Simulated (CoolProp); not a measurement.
A single-stage vapour-compression cycle with the fluid: evaporating at 322.15 K (dew point), condensing at 363.15 K (bubble point), superheat 10 K, subcooling 8 K, compressor efficiency 0.85, no pressure losses. The same conditions are run with several fluids, on thermodynamics alone (safety and materials aside).

Values from CoolProp's reference Helmholtz-energy equation of state of each fluid (CF3OCH3 (HFE-143m): Akasaka 2012; n-perfluoropentane: Gao 2022; cyclopropane: Polt 1992; trans-2-butene: Lemmon 2005; R236EA: Rui 2013; diethyl ether: Thol 2014). The equations of Platzer and Polt are older, rougher fits.

| fluid | cooling COP | pressure ratio | discharge temperature (K) | refrigerating effect (kJ/kg) | volumetric capacity (kJ/m³) |
|---|---|---|---|---|---|
| CF3OCH3 (HFE-143m) | 4.97 | 2.48 | 376.0 | 111 | 5560 |
| n-perfluoropentane | 5.16 | 3.08 | 363.1 | 55.8 | 1250 |
| cyclopropane | 5.43 | 2.32 | 383.2 | 295 | 7130 |
| trans-2-butene | 5.78 | 2.62 | 372.2 | 288 | 3070 |
| R236EA | 5.53 | 2.86 | 365.6 | 107 | 2920 |
| diethyl ether | 5.93 | 3.13 | 365.5 | 281 | 1320 |

The compression ends wet for: n-perfluoropentane.
